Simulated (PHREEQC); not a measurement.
PHREEQC input (ion-association model, phreeqc.dat):

```
SOLUTION 1
  temp 25
  units mmol/kgw
  pH 7 charge
  P 12
  Na 12
END
```

Output:

```
Initial solution 1.

-----------------------------Solution composition------------------------------

	Elements           Molality       Moles

	Na                1.200e-02   1.200e-02
	P                 1.200e-02   1.200e-02

----------------------------Description of solution----------------------------

                                       pH  =   4.704      Charge balance
                                       pe  =   4.000
    Specific Conductance (µS/cm,  25°C)  = 917
                        Density (g/cm³)  =   0.99810
                               Volume (L)  =   1.00335
                        Activity of water  =   1.000
                 Ionic strength (mol/kgw)  =   1.207e-02
                       Mass of water (kg)  =   1.000e+00
                 Total alkalinity (eq/kg)  =  -3.269e-12
                       Temperature (°C)  =  25.00
                  Electrical balance (eq)  =   9.079e-12
 Percent error, 100*(Cat-|An|)/(Cat+|An|)  =   0.00
                               Iterations  =   9
                                  Total H  = 1.110364e+02
                                  Total O  = 5.555422e+01

----------------------------Distribution of species----------------------------

                                               Log       Log       Log    mole V
   Species          Molality    Activity  Molality  Activity     Gamma  cm³/mol

   H+              2.178e-05   1.976e-05    -4.662    -4.704    -0.042      0.00
   OH-             5.741e-10   5.120e-10    -9.241    -9.291    -0.050     -4.02
   H2O             5.551e+01   9.996e-01     1.744    -0.000     0.000     18.07
H(0)          5.514e-21
   H2              2.757e-21   2.765e-21   -20.560   -20.558     0.001     28.61
Na            1.200e-02
   Na+             1.200e-02   1.075e-02    -1.921    -1.969    -0.048     -1.37
   NaHPO4-         7.845e-07   7.042e-07    -6.105    -6.152    -0.047     34.34
   NaOH            5.487e-22   5.502e-22   -21.261   -21.259     0.001     (0)
O(0)          0.000e+00
   O2              0.000e+00   0.000e+00   -51.265   -51.264     0.001     30.40
P             1.200e-02
   H2PO4-          1.192e-02   1.070e-02    -1.924    -1.971    -0.047     33.29
   HPO4-2          5.203e-05   3.360e-05    -4.284    -4.474    -0.190      7.01
   H3PO4           3.104e-05   3.112e-05    -4.508    -4.507     0.001     47.41
   NaHPO4-         7.845e-07   7.042e-07    -6.105    -6.152    -0.047     34.34
   PO4-3           2.115e-12   7.666e-13   -11.675   -12.115    -0.441    -22.59

------------------------------Saturation indices-------------------------------

  Phase               SI** log IAP   log K(298 K,   1 atm)

  H2(g)           -17.46    -20.56   -3.10  H2
  H2O(g)           -1.50     -0.00    1.50  H2O
  O2(g)           -48.37    -51.26   -2.89  O2

**For a gas, SI = log10(fugacity). Fugacity = pressure * phi / 1 atm.
  For ideal gases, phi = 1.
```

This is a speciation only: nothing precipitates in the calculation. Species that the database lacks are ignored. Rows of some solids may be left out of the saturation table. The pe isn't typed and stays at its default of 4, so the indices of metals, sulfur and redox gases mean little.
